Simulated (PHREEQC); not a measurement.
PHREEQC input (ion-association model, wateq4f.dat):

```
SOLUTION 1
  temp 33
  units mol/kgw
  pH 7 charge
  F 0.017
  Na 0.017
  Si 2.3e-07
END
```

Output (species under 1e-10 mol/kgw left out):

```
Initial solution 1.

-----------------------------Solution composition------------------------------

	Elements           Molality       Moles

	F                 1.700e-02   1.700e-02
	Na                1.700e-02   1.700e-02
	Si                2.300e-07   2.300e-07

----------------------------Description of solution----------------------------

                                       pH  =   7.571      Charge balance
                                       pe  =   4.000
                        Activity of water  =   0.999
                 Ionic strength (mol/kgw)  =   1.687e-02
                       Mass of water (kg)  =   1.000e+00
                 Total alkalinity (eq/kg)  =  -1.136e-17
                       Temperature (°C)  =  33.00
                  Electrical balance (eq)  =  -1.627e-15
 Percent error, 100*(Cat-|An|)/(Cat+|An|)  =  -0.00
                               Iterations  =   4
                                  Total H  = 1.110124e+02
                                  Total O  = 5.550622e+01

----------------------------Distribution of species----------------------------

                                               Log       Log       Log    mole V
   Species          Molality    Activity  Molality  Activity     Gamma  cm³/mol

   OH-             7.609e-07   6.651e-07    -6.119    -6.177    -0.058     (0)
   H+              3.006e-08   2.688e-08    -7.522    -7.571    -0.048      0.00
   H2O             5.551e+01   9.994e-01     1.744    -0.000     0.000     18.11
F             1.700e-02
   F-              1.687e-02   1.475e-02    -1.773    -1.831    -0.058     (0)
   NaF             1.254e-04   1.259e-04    -3.902    -3.900     0.002     (0)
   HF              6.857e-07   6.884e-07    -6.164    -6.162     0.002     (0)
   HF2-            4.706e-08   4.113e-08    -7.327    -7.386    -0.058     (0)
Na            1.700e-02
   Na+             1.687e-02   1.483e-02    -1.773    -1.829    -0.056     (0)
   NaF             1.254e-04   1.259e-04    -3.902    -3.900     0.002     (0)
Si            2.300e-07
   H4SiO4          2.281e-07   2.290e-07    -6.642    -6.640     0.002     (0)
   H3SiO4-         1.867e-09   1.636e-09    -8.729    -8.786    -0.057     (0)

------------------------------Saturation indices-------------------------------

  Phase               SI** log IAP   log K(306 K,   1 atm)

  Chalcedony       -3.18     -6.64   -3.46  SiO2
  Cristobalite     -3.16     -6.64   -3.48  SiO2
  H2(g)           -23.14    -26.32   -3.18  H2
  H2O(g)           -1.31     -0.00    1.31  H2O
  O2(g)           -34.27    -37.22   -2.95  O2
  Quartz           -2.77     -6.64   -3.87  SiO2
  Silicagel        -3.71     -6.64   -2.93  SiO2
  SiO2(a)          -3.99     -6.64   -2.65  SiO2

**For a gas, SI = log10(fugacity). Fugacity = pressure * phi / 1 atm.
  For ideal gases, phi = 1.
```

This is a speciation only: nothing precipitates in the calculation. Complexes and solids missing from the database can't appear. SiF6-2 is the database's only silicon fluoride. Rows of some solids may be left out of the saturation table. The pe isn't typed and stays at its default of 4, so the indices of metals, sulfur and redox gases mean little. Solids whose constants lack an enthalpy keep their 25 °C log K in the table.
